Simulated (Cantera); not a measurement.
Cantera with NASA thermochemical tables; ideal gases at 1 bar, condensed phases pure. Values are per mole of reaction as written; species without (g) are pure solids or liquids, kept so even where they would boil at 1 bar. TiO: taken at fixed stoichiometry.

O(g) + 2 TiCl₃ + TiO₂ ⇌ 3 TiOCl₂(g)

| T (K) | ΔH° (kJ) | ΔS° (J/K) | ΔG° (kJ) | log10 K |
|---|---|---|---|---|
| 550 | 488.5 | 438.3 | 247.4 | -23.50 |
| 600 | ? | ? | ? | ? |
| 650 | 482.8 | 428.7 | 204.1 | -16.40 |
| 700 | 479.8 | 424.4 | 182.8 | -13.64 |
| 750 | 476.9 | 420.3 | 161.6 | -11.26 |
| 800 | 473.9 | 416.5 | 140.7 | -9.19 |
| 850 | 470.8 | 412.8 | 120.0 | -7.37 |
| 900 | 467.8 | 409.3 | 99.4 | -5.77 |
| 950 | ? | ? | ? | ? |

Q: What belongs in the gaps?

A: 
- 600, ΔH° (kJ): 485.6
- 600, ΔS° (J/K): 433.3
- 600, ΔG° (kJ): 225.6
- 600, log10 K: -19.64
- 950, ΔH° (kJ): 464.6
- 950, ΔS° (J/K): 405.9
- 950, ΔG° (kJ): 79.1
- 950, log10 K: -4.35
